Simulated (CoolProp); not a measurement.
A simple Rankine cycle with diethyl ether: condensing at 302.15 K, boiler at 0.807 MPa, turbine inlet 384.6 K, turbine efficiency 0.75, pump efficiency 0.6, no recuperator. Each further row changes one setting.

Values from CoolProp's reference Helmholtz-energy equation of state, Thol 2014.

```tsv
case	thermal efficiency (%)	net work (kJ/kg)	heat in (kJ/kg)	turbine exit temperature (K)	volume ratio over the turbine
as stated	12.4	___	484	___	___
turbine inlet 404.6 K	12.3	65.1	529	358.6	9.83
condensing temperature 294.15 K	13.6	___	___	___	13.6
boiler pressure 0.565 MPa	10.8	___	495	346.9	6.78
turbine efficiency 0.65	10.7	52.0	484	341.6	10.3
```

**Question.** Some entries are withheld; supply them.

**Answer.** 
- as stated, net work (kJ/kg): 60.2
- as stated, turbine exit temperature (K): 337.1
- as stated, volume ratio over the turbine: 10.1
- condensing temperature 294.15 K, net work (kJ/kg): 68.3
- condensing temperature 294.15 K, heat in (kJ/kg): 503
- condensing temperature 294.15 K, turbine exit temperature (K): 331.9
- boiler pressure 0.565 MPa, net work (kJ/kg): 53.4
